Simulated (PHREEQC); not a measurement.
PHREEQC input (ion-association model, wateq4f.dat):

```
SOLUTION_SPECIES
  PO4-3 + 3H+ = H3PO4  # constants of phreeqc.dat
    -log_k 21.721
    -delta_h -10.1 kJ
SOLUTION 1
  temp 20
  units mol/kgw
  pH 7 charge
  N(5) 0.22
  Pb 0.11
  Cl 0.0038
  Ni 0.0019
  P 0.00012
  Na 0.00012
END
```

Output (species under 1e-12 mol/kgw left out):

```
Initial solution 1.

-----------------------------Solution composition------------------------------

	Elements           Molality       Moles

	Cl                3.800e-03   3.800e-03
	N(5)              2.200e-01   2.200e-01
	Na                1.200e-04   1.200e-04
	Ni                1.900e-03   1.900e-03
	P                 1.200e-04   1.200e-04
	Pb                1.100e-01   1.100e-01

----------------------------Description of solution----------------------------

                                       pH  =   4.325      Charge balance
                                       pe  =   4.000
                        Activity of water  =   0.995
                 Ionic strength (mol/kgw)  =   2.425e-01
                       Mass of water (kg)  =   1.000e+00
                 Total alkalinity (eq/kg)  =   4.377e-17
                       Temperature (°C)  =  20.00
                  Electrical balance (eq)  =   3.980e-14
 Percent error, 100*(Cat-|An|)/(Cat+|An|)  =   0.00
                               Iterations  =   8
                                  Total H  = 1.110128e+02
                                  Total O  = 5.616676e+01

----------------------------Distribution of species----------------------------

                                               Log       Log       Log    mole V
   Species          Molality    Activity  Molality  Activity     Gamma  cm³/mol

   H+              5.984e-05   4.736e-05    -4.223    -4.325    -0.102      0.00
   OH-             2.058e-10   1.426e-10    -9.687    -9.846    -0.159     (0)
   H2O             5.551e+01   9.951e-01     1.744    -0.002     0.000     18.05
Cl            3.800e-03
   Cl-             2.324e-03   1.624e-03    -2.634    -2.789    -0.156     (0)
   PbCl+           1.467e-03   1.087e-03    -2.834    -2.964    -0.130     (0)
   NiCl+           3.151e-06   2.336e-06    -5.502    -5.632    -0.130     (0)
   PbCl2           2.911e-06   3.078e-06    -5.536    -5.512     0.024     (0)
   NiCl2           1.303e-08   1.377e-08    -7.885    -7.861     0.024     (0)
   PbCl3-          5.194e-09   3.849e-09    -8.285    -8.415    -0.130     (0)
   PbCl4-2         9.537e-12   2.878e-12   -11.021   -11.541    -0.520     (0)
N(5)          2.200e-01
   NO3-            1.748e-01   1.188e-01    -0.757    -0.925    -0.168     (0)
   PbNO3+          4.521e-02   3.351e-02    -1.345    -1.475    -0.130     (0)
Na            1.200e-04
   Na+             1.200e-04   8.831e-05    -3.921    -4.054    -0.133     (0)
   NaHPO4-         2.612e-11   1.923e-11   -10.583   -10.716    -0.133     (0)
Ni            1.900e-03
   Ni+2            1.897e-03   5.724e-04    -2.722    -3.242    -0.520     (0)
   NiCl+           3.151e-06   2.336e-06    -5.502    -5.632    -0.130     (0)
   NiCl2           1.303e-08   1.377e-08    -7.885    -7.861     0.024     (0)
   NiOH+           1.567e-09   1.161e-09    -8.805    -8.935    -0.130     (0)
P             1.200e-04
   H2PO4-          1.191e-04   8.764e-05    -3.924    -4.057    -0.133     (0)
   H3PO4           5.439e-07   5.751e-07    -6.264    -6.240     0.024     (0)
   HPO4-2          3.974e-07   1.117e-07    -6.401    -6.952    -0.551     (0)
   NaHPO4-         2.612e-11   1.923e-11   -10.583   -10.716    -0.133     (0)
Pb            1.100e-01
   Pb+2            6.321e-02   1.907e-02    -1.199    -1.720    -0.520     (0)
   PbNO3+          4.521e-02   3.351e-02    -1.345    -1.475    -0.130     (0)
   PbCl+           1.467e-03   1.087e-03    -2.834    -2.964    -0.130     (0)
   Pb2OH+3         4.944e-05   3.337e-06    -4.306    -5.477    -1.171     (0)
   PbOH+           1.054e-05   7.814e-06    -4.977    -5.107    -0.130     (0)
   PbCl2           2.911e-06   3.078e-06    -5.536    -5.512     0.024     (0)
   PbCl3-          5.194e-09   3.849e-09    -8.285    -8.415    -0.130     (0)
   Pb(OH)2         6.040e-11   6.387e-11   -10.219   -10.195     0.024     (0)
   PbCl4-2         9.537e-12   2.878e-12   -11.021   -11.541    -0.520     (0)
   Pb3(OH)4+2      2.755e-12   8.313e-13   -11.560   -12.080    -0.520     (0)

------------------------------Saturation indices-------------------------------

  Phase               SI** log IAP   log K(293 K,   1 atm)

  Bunsenite        -7.34      5.40   12.75  NiO
  Clpyromorphite   27.99    -56.44  -84.43  Pb5(PO4)3Cl
  Cotunnite        -2.46     -7.30   -4.84  PbCl2
  H2(g)           -16.65    -19.78   -3.13  H2
  H2O(g)           -1.64     -0.00    1.64  H2O
  Halite           -8.41     -6.84    1.57  NaCl
  Hxypyromorphite  13.46    -49.33  -62.79  Pb5(PO4)3OH
  Litharge         -6.00      6.93   12.92  PbO
  Massicot         -6.19      6.93   13.12  PbO
  Minium          -37.55     37.43   74.97  Pb3O4
  Ni(OH)2          -5.02      5.40   10.42  Ni(OH)2
  Ni3(PO4)2        -8.46    -39.76  -31.30  Ni3(PO4)2
  O2(g)           -51.62    -54.47   -2.85  O2
  Pb(OH)2          -1.40      6.93    8.32  Pb(OH)2
  Pb2O(OH)2       -12.35     13.85   26.20  PbO:Pb(OH)2
  Pb2O3           -30.54     30.50   61.04  Pb2O3
  PbHPO4            2.88     -8.67  -11.55  PbHPO4
  PbMetal         -13.98     -9.72    4.26  Pb
  PbO:0.3H2O       -6.05      6.93   12.98  PbO:0.33H2O
  Plattnerite     -26.61     23.57   50.18  PbO2

**For a gas, SI = log10(fugacity). Fugacity = pressure * phi / 1 atm.
  For ideal gases, phi = 1.
```

Precipitation was switched off in this run. The solution is supersaturated, for example in Clpyromorphite, Hxypyromorphite, so a real one may precipitate; this is no full list. H3PO4, which wateq4f.dat lacks, is added to it with the constant of phreeqc.dat. The database has no phosphate complexes of Pb, Ni. Rows of some solids may be left out of the saturation table. The pe isn't typed and stays at its default of 4, so the indices of metals, sulfur and redox gases mean little.
